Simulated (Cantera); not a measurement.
Source: NASA polynomial tables (part measured, part estimated), evaluated in Cantera. Values are per mole of reaction as written; species without (g) are pure solids or liquids, kept so even where they would boil at 1 bar.

1.333 Al + O2(g) ⇌ 0.6667 Al2O3

```csv
T (K),ΔH° (kJ),ΔS° (J/K),ΔG° (kJ),log10 K,condensed phases
475,-1117.5,-210.0,-1017.7,111.91,"Al(s), Al2O3(s)"
575,-1117.0,-209.2,-996.8,90.55,"Al(s), Al2O3(s)"
675,-1116.5,-208.3,-975.9,75.52,"Al(s), Al2O3(s)"
775,-1115.9,-207.5,-955.1,64.37,"Al(s), Al2O3(s)"
875,___,___,___,___,"Al(s), Al2O3(s)"
975,___,___,___,___,"Al(l), Al2O3(s)"
1075,___,___,___,___,"Al(l), Al2O3(s)"
1175,___,___,___,___,"Al(l), Al2O3(s)"
```

Question: Fill in the missing entries.

Answer: 
- 875, ΔH° (kJ): -1115.4
- 875, ΔS° (J/K): -206.9
- 875, ΔG° (kJ): -934.4
- 875, log10 K: 55.78
- 975, ΔH° (kJ): -1129.3
- 975, ΔS° (J/K): -221.8
- 975, ΔG° (kJ): -913.1
- 975, log10 K: 48.92
- 1075, ΔH° (kJ): -1128.7
- 1075, ΔS° (J/K): -221.2
- 1075, ΔG° (kJ): -890.9
- 1075, log10 K: 43.29
- 1175, ΔH° (kJ): -1128.0
- 1175, ΔS° (J/K): -220.5
- 1175, ΔG° (kJ): -868.8
- 1175, log10 K: 38.62
